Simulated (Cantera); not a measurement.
Source: NASA polynomial tables (part measured, part estimated), evaluated in Cantera. Values are per mole of reaction as written; species without (g) are pure solids or liquids, kept so even where they would boil at 1 bar.

**Question.** Between 300 and 825 K, where is each reaction favourable under standard conditions?
- 3 NO(g) + 9 Li(g) → 3 Li3N + O3(g)

**Answer.** 
- 3 NO(g) + 9 Li(g) → 3 Li3N + O3(g): ΔG° is -1623 kJ at 300 K and -872 kJ at 825 K; it stays negative (K > 1). ΔH° is -2020 kJ and ΔS° -1391 J/K at 825 K.
